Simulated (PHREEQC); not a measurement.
PHREEQC input (ion-association model, wateq4f.dat):

```
SOLUTION 1
  temp 25
  units mol/kgw
  pH 7 charge
  F 0.4328
  N(-3) 0.0019
  Si 0.0015
  B 0.105
  Cl 0.008
END
```

Output (species under 1e-08 mol/kgw left out):

```
Initial solution 1.

-----------------------------Solution composition------------------------------

	Elements           Molality       Moles

	B                 1.050e-01   1.050e-01
	Cl                8.000e-03   8.000e-03
	F                 4.328e-01   4.328e-01
	N(-3)             1.900e-03   1.900e-03
	Si                1.500e-03   1.500e-03

----------------------------Description of solution----------------------------

                                       pH  =   1.039      Charge balance
                                       pe  =   4.000
                        Activity of water  =   0.996
                 Ionic strength (mol/kgw)  =   1.150e-01
                       Mass of water (kg)  =   1.000e+00
                 Total alkalinity (eq/kg)  =  -4.389e-01
                       Temperature (°C)  =  25.00
                  Electrical balance (eq)  =  -1.375e-16
 Percent error, 100*(Cat-|An|)/(Cat+|An|)  =  -0.00
                               Iterations  =  12
                                  Total H  = 1.111591e+02
                                  Total O  = 5.551680e+01

----------------------------Distribution of species----------------------------

                                               Log       Log       Log    mole V
   Species          Molality    Activity  Molality  Activity     Gamma  cm³/mol

   H+              1.116e-01   9.150e-02    -0.952    -1.039    -0.086      0.00
   H2O             5.551e+01   9.958e-01     1.744    -0.002     0.000     18.07
B             1.050e-01
   BF4-            9.988e-02   7.315e-02    -1.001    -1.136    -0.135     (0)
   H3BO3           2.630e-03   2.700e-03    -2.580    -2.569     0.012     (0)
   BF3OH-          2.293e-03   1.680e-03    -2.640    -2.775    -0.135     (0)
   BF2(OH)2-       1.957e-04   1.433e-04    -3.709    -3.844    -0.135     (0)
   BF(OH)3-        1.708e-07   1.251e-07    -6.767    -6.903    -0.135     (0)
Cl            8.000e-03
   Cl-             8.000e-03   6.031e-03    -2.097    -2.220    -0.123     (0)
F             4.328e-01
   BF4-            9.988e-02   7.315e-02    -1.001    -1.136    -0.135     (0)
   HF              1.555e-02   1.597e-02    -1.808    -1.797     0.012     (0)
   BF3OH-          2.293e-03   1.680e-03    -2.640    -2.775    -0.135     (0)
   SiF6-2          1.498e-03   5.385e-04    -2.824    -3.269    -0.444     (0)
   H2F2            6.469e-04   6.643e-04    -3.189    -3.178     0.012     (0)
   BF2(OH)2-       1.957e-04   1.433e-04    -3.709    -3.844    -0.135     (0)
   F-              1.550e-04   1.164e-04    -3.810    -3.934    -0.124     (0)
   HF2-            9.493e-06   7.128e-06    -5.023    -5.147    -0.124     (0)
   BF(OH)3-        1.708e-07   1.251e-07    -6.767    -6.903    -0.135     (0)
N(-3)         1.900e-03
   NH4+            1.900e-03   1.470e-03    -2.721    -2.833    -0.112     (0)
Si            1.500e-03
   SiF6-2          1.498e-03   5.385e-04    -2.824    -3.269    -0.444     (0)
   H4SiO4          1.959e-06   2.012e-06    -5.708    -5.696     0.012     (0)

------------------------------Saturation indices-------------------------------

  Phase               SI** log IAP   log K(298 K,   1 atm)

  Chalcedony       -2.14     -5.69   -3.55  SiO2
  Cristobalite     -2.11     -5.69   -3.59  SiO2
  H2(g)           -10.08    -13.23   -3.15  H2
  H2O(g)           -1.51     -0.00    1.51  H2O
  NH3(g)          -12.81    -11.04    1.77  NH3
  O2(g)           -63.04    -65.93   -2.89  O2
  Quartz           -1.71     -5.69   -3.98  SiO2
  Silicagel        -2.67     -5.69   -3.02  SiO2
  SiO2(a)          -2.98     -5.69   -2.71  SiO2

**For a gas, SI = log10(fugacity). Fugacity = pressure * phi / 1 atm.
  For ideal gases, phi = 1.
```

No solid was allowed to form. Species that the database lacks are ignored. SiF6-2 is the database's only silicon fluoride. Real BF4- forms and hydrolyses slowly; the run takes it at equilibrium. Rows of some solids may be left out of the saturation table. The pe isn't typed and stays at its default of 4, so the indices of metals, sulfur and redox gases mean little.
